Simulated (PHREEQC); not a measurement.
PHREEQC input (ion-association model, phreeqc.dat):

```
SOLUTION_MASTER_SPECIES
  Tma  Tma+  0  Tma  74.145  # tetramethylammonium, taken as a free cation
SOLUTION_SPECIES
  Tma+ = Tma+
    -log_k 0
    -gamma 4.0 0
SOLUTION 1
  temp 25
  units mol/kgw
  pH 7 charge
  F 0.24099
  Tma 0.00039
  Si 0.039
  N(-3) 0.078
END
```

Output (species under 1e-10 mol/kgw left out):

```
Initial solution 1.

-----------------------------Solution composition------------------------------

	Elements           Molality       Moles

	F                 2.410e-01   2.410e-01
	N(-3)             7.800e-02   7.800e-02
	Si                3.900e-02   3.900e-02
	Tma               3.900e-04   3.900e-04

----------------------------Description of solution----------------------------

                                       pH  =   2.770      Charge balance
                                       pe  =   4.000
    Specific Conductance (µS/cm,  25°C)  = 5481
                        Density (g/cm³)  =   1.00097
                               Volume (L)  =   1.00615
                        Activity of water  =   0.998
                 Ionic strength (mol/kgw)  =   1.194e-01
                       Mass of water (kg)  =   1.000e+00
                 Total alkalinity (eq/kg)  =  -1.626e-01
                       Temperature (°C)  =  25.00
                  Electrical balance (eq)  =  -2.492e-11
 Percent error, 100*(Cat-|An|)/(Cat+|An|)  =  -0.00
                               Iterations  =  48
                                  Total H  = 1.113312e+02
                                  Total O  = 5.550632e+01

----------------------------Distribution of species----------------------------

                                               Log       Log       Log    mole V
   Species          Molality    Activity  Molality  Activity     Gamma  cm³/mol

   H+              2.076e-03   1.698e-03    -2.683    -2.770    -0.087      0.00
   H2O             5.551e+01   9.978e-01     1.744    -0.001     0.000     18.07
F             2.410e-01
   SiF6-2          3.897e-02   1.384e-02    -1.409    -1.859    -0.450     43.76
   HF              4.586e-03   4.714e-03    -2.339    -2.327     0.012     12.50
   F-              2.475e-03   1.851e-03    -2.606    -2.733    -0.126     -1.02
   HF2-            4.341e-05   3.348e-05    -4.362    -4.475    -0.113     22.36
N(-3)         7.800e-02
   NH4+            7.800e-02   5.686e-02    -1.108    -1.245    -0.137     18.19
   NH3             1.856e-08   1.908e-08    -7.731    -7.719     0.012     24.42
Si            3.900e-02
   SiF6-2          3.897e-02   1.384e-02    -1.409    -1.859    -0.450     43.76
   H4SiO4          2.636e-05   2.709e-05    -4.579    -4.567     0.012     52.08
Tma           3.900e-04
   Tma+            3.900e-04   2.950e-04    -3.409    -3.530    -0.121     (0)

------------------------------Saturation indices-------------------------------

  Phase               SI** log IAP   log K(298 K,   1 atm)

  Chalcedony       -1.01     -4.57   -3.55  SiO2
  H2(g)           -13.59    -16.69   -3.10  H2
  H2O(g)           -1.50     -0.00    1.50  H2O
  NH3(g)           -9.52     -7.72    1.80  NH3
  O2(g)           -56.11    -59.00   -2.89  O2
  Quartz           -0.58     -4.57   -3.98  SiO2
  SiO2(a)          -1.85     -4.57   -2.71  SiO2

**For a gas, SI = log10(fugacity). Fugacity = pressure * phi / 1 atm.
  For ideal gases, phi = 1.
```

This is a speciation only: nothing precipitates in the calculation. Species that the database lacks are ignored. (CH3)4N+ isn't in the database: it is added as a free cation with an ion size of 4 Å. SiF6-2 is the database's only silicon fluoride. Rows of some solids may be left out of the saturation table. The pe isn't typed and stays at its default of 4, so the indices of metals, sulfur and redox gases mean little. The printed conductance leaves out ions that have no diffusion coefficient in the database.
